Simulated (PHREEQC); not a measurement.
PHREEQC input (ion-association model, wateq4f.dat):

```
SOLUTION 1
  temp 40
  units mol/kgw
  pH 7 charge
  B 0.13
  F 0.52
  Na 0.13
END
```

Output:

```
Initial solution 1.

-----------------------------Solution composition------------------------------

	Elements           Molality       Moles

	B                 1.300e-01   1.300e-01
	F                 5.200e-01   5.200e-01
	Na                1.300e-01   1.300e-01

----------------------------Description of solution----------------------------

                                       pH  =   2.705      Charge balance
                                       pe  =   4.000
                        Activity of water  =   0.995
                 Ionic strength (mol/kgw)  =   1.323e-01
                       Mass of water (kg)  =   1.000e+00
                 Total alkalinity (eq/kg)  =  -3.900e-01
                       Temperature (°C)  =  40.00
                  Electrical balance (eq)  =   2.278e-13
 Percent error, 100*(Cat-|An|)/(Cat+|An|)  =   0.00
                               Iterations  =  10
                                  Total H  = 1.110380e+02
                                  Total O  = 5.551901e+01

----------------------------Distribution of species----------------------------

                                               Log       Log       Log    mole V
   Species          Molality    Activity  Molality  Activity     Gamma  cm³/mol

   H+              2.438e-03   1.975e-03    -2.613    -2.705    -0.092      0.00
   OH-             1.966e-11   1.443e-11   -10.706   -10.841    -0.134     (0)
   H2O             5.551e+01   9.953e-01     1.744    -0.002     0.000     18.16
B             1.300e-01
   BF4-            1.214e-01   8.662e-02    -0.916    -1.062    -0.147     (0)
   BF3OH-          5.863e-03   4.184e-03    -2.232    -2.378    -0.147     (0)
   H3BO3           1.413e-03   1.457e-03    -2.850    -2.837     0.013     (0)
   BF2(OH)2-       1.341e-03   9.571e-04    -2.873    -3.019    -0.147     (0)
   BF(OH)3-        2.463e-06   1.758e-06    -5.609    -5.755    -0.147     (0)
   H2BO3-          7.720e-10   5.509e-10    -9.112    -9.259    -0.147     (0)
F             5.200e-01
   BF4-            1.214e-01   8.662e-02    -0.916    -1.062    -0.147     (0)
   HF              9.900e-03   1.021e-02    -2.004    -1.991     0.013     (0)
   BF3OH-          5.863e-03   4.184e-03    -2.232    -2.378    -0.147     (0)
   F-              3.554e-03   2.610e-03    -2.449    -2.583    -0.134     (0)
   BF2(OH)2-       1.341e-03   9.571e-04    -2.873    -3.019    -0.147     (0)
   HF2-            1.523e-04   1.118e-04    -3.817    -3.952    -0.134     (0)
   H2F2            1.510e-04   1.557e-04    -3.821    -3.808     0.013     (0)
   NaF             1.439e-04   1.484e-04    -3.842    -3.829     0.013     (0)
   BF(OH)3-        2.463e-06   1.758e-06    -5.609    -5.755    -0.147     (0)
H(0)          4.645e-17
   H2              2.322e-17   2.394e-17   -16.634   -16.621     0.013     (0)
Na            1.300e-01
   Na+             1.299e-01   9.879e-02    -0.887    -1.005    -0.119     (0)
   NaF             1.439e-04   1.484e-04    -3.842    -3.829     0.013     (0)
O(0)          0.000e+00
   O2              0.000e+00   0.000e+00   -54.547   -54.533     0.013     (0)

------------------------------Saturation indices-------------------------------

  Phase               SI** log IAP   log K(313 K,   1 atm)

  H2(g)           -13.41    -16.62   -3.21  H2
  H2O(g)           -1.14     -0.00    1.14  H2O
  O2(g)           -51.55    -54.53   -2.98  O2

**For a gas, SI = log10(fugacity). Fugacity = pressure * phi / 1 atm.
  For ideal gases, phi = 1.
```

Precipitation was switched off in this run. At this temperature some constants are extrapolated from 25 °C, and those without enthalpy data are left unchanged. Real BF4- forms and hydrolyses slowly; the run takes it at equilibrium. Rows of some solids may be left out of the saturation table. The pe isn't typed and stays at its default of 4, so the indices of metals, sulfur and redox gases mean little. Solids whose constants lack an enthalpy keep their 25 °C log K in the table.
